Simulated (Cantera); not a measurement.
An isothermal, constant-pressure homogeneous reactor starts with CH4 : CO2 : H2 : N2 = 1 : 4.5 : 0.058 : 0.064 (molar parts), at 1473 K and 9.87 atm.

Detailed kinetics in Cantera: GRI-Mech 3.0 (53 species, 325 reactions).

x: mole fraction; the columns are a selection and need not sum to one.

```csv
t (s),x CH4,x CO2,x H2,x OH,x C2H
0.00100,0.177,0.800,0.0105,2.29e-9,<1e-12
0.00388,0.176,0.799,0.0112,3.43e-9,1.07e-12
0.0151,0.169,0.793,0.0152,5.73e-9,3.28e-11
0.0585,0.147,0.762,0.0262,1.33e-8,2.34e-10
0.227,___,___,0.0273,___,7.88e-10
0.881,0.0288,0.499,0.0326,8.85e-8,1.46e-9
3.42,0.0229,0.401,0.0555,7.40e-8,4.86e-10
13.3,___,___,___,6.01e-8,5.02e-11
51.5,0.00263,0.296,0.0979,5.58e-8,<1e-12
200,2.38e-5,0.291,0.101,5.54e-8,<1e-12
```

Problem. Complete the blanks.

Solution. 
- 0.227, x CH4: 0.0923
- 0.227, x CO2: 0.655
- 0.227, x OH: 3.97e-8
- 13.3, x CH4: 0.0138
- 13.3, x CO2: 0.329
- 13.3, x H2: 0.0817
